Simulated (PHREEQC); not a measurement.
Part of a PHREEQC output (ion-association model, wateq4f.dat) (species under 1e-09 mol/kgw left out):

```
Initial solution 1.

-----------------------------Solution composition------------------------------

	Elements           Molality       Moles

	Ag                2.200e-02   2.200e-02
	Cu(2)             1.900e-01   1.900e-01
	N(5)              3.800e-01   3.800e-01
	S(6)              1.100e-02   1.100e-02

----------------------------Description of solution----------------------------

                                       pH  =   3.776      Charge balance
                                       pe  =   4.000
                        Activity of water  =   0.990
                 Ionic strength (mol/kgw)  =   5.746e-01
                       Mass of water (kg)  =   1.000e+00
                 Total alkalinity (eq/kg)  =   3.012e-17
                       Temperature (°C)  =  54.00
                  Electrical balance (eq)  =   1.228e-15
 Percent error, 100*(Cat-|An|)/(Cat+|An|)  =   0.00
                               Iterations  =   8
                                  Total H  = 1.110130e+02
                                  Total O  = 5.669048e+01

----------------------------Distribution of species----------------------------

                                               Log       Log       Log    mole V
   Species          Molality    Activity  Molality  Activity     Gamma  cm³/mol

   H+              2.233e-04   1.675e-04    -3.651    -3.776    -0.125      0.00
   H2O             5.551e+01   9.899e-01     1.744    -0.004     0.000     18.27
Ag            2.200e-02
   Ag+             2.018e-02   1.464e-02    -1.695    -1.835    -0.139     (0)
   AgNO3           1.458e-03   1.664e-03    -2.836    -2.779     0.057     (0)
   AgSO4-          3.626e-04   2.630e-04    -3.441    -3.580    -0.139     (0)
Cu(2)         1.900e-01
   Cu+2            1.832e-01   4.107e-02    -0.737    -1.386    -0.650     (0)
   CuSO4           6.501e-03   7.421e-03    -2.187    -2.130     0.057     (0)
   Cu2(OH)2+2      1.284e-04   3.554e-05    -3.891    -4.449    -0.558     (0)
   CuOH+           3.874e-06   2.427e-06    -5.412    -5.615    -0.203     (0)
   Cu(OH)2         2.624e-08   2.996e-08    -7.581    -7.523     0.057     (0)
N(5)          3.800e-01
   NO3-            3.785e-01   2.217e-01    -0.422    -0.654    -0.232     (0)
   AgNO3           1.458e-03   1.664e-03    -2.836    -2.779     0.057     (0)
S(6)          1.100e-02
   CuSO4           6.501e-03   7.421e-03    -2.187    -2.130     0.057     (0)
   SO4-2           4.099e-03   7.373e-04    -2.387    -3.132    -0.745     (0)
   AgSO4-          3.626e-04   2.630e-04    -3.441    -3.580    -0.139     (0)
   HSO4-           3.749e-05   2.414e-05    -4.426    -4.617    -0.191     (0)

------------------------------Saturation indices-------------------------------

  Phase               SI** log IAP   log K(327 K,   1 atm)

  Ag2O             -8.02      3.88   11.90  Ag2O
  AgMetal           6.04     -5.83  -11.87  Ag
  Antlerite        -0.50      7.79    8.29  Cu3(OH)4SO4
  Brochantite      -1.39     13.95   15.34  Cu4(OH)6SO4
  Chalcanthite     -1.99     -4.54   -2.55  CuSO4:5H2O
  Cu(OH)2          -1.49      6.16    7.65  Cu(OH)2
  Cu2(OH)3NO3      -0.23      7.89    8.11  Cu2(OH)3NO3
  CuOCuSO4         -7.58      1.64    9.22  CuO:CuSO4
  CuSO4            -6.35     -4.52    1.83  CuSO4
  H2(g)           -15.55    -18.82   -3.26  H2
  H2O(g)           -0.83     -0.00    0.83  H2O
  Langite          -0.27     13.95   14.22  Cu4(OH)6SO4:H2O
  O2(g)           -43.18    -46.23   -3.05  O2
  Tenorite         -0.47      6.16    6.63  CuO

**For a gas, SI = log10(fugacity). Fugacity = pressure * phi / 1 atm.
  For ideal gases, phi = 1.
```

**Question.** What share of the Cu does its main species hold, and what mean charge does dissolved Cu carry?

**Answer.** Cu+2 holds 96 % of the Cu; over all its species the charge per Cu is 1.93.

Precipitation was switched off in this run. Away from 25 °C the constants follow the database's enthalpies or fits; those with neither stay at their 25 °C values. Rows of some solids may be left out of the saturation table. The pe isn't typed and stays at its default of 4, so the indices of metals, sulfur and redox gases mean little. Solids whose constants lack an enthalpy keep their 25 °C log K in the table.
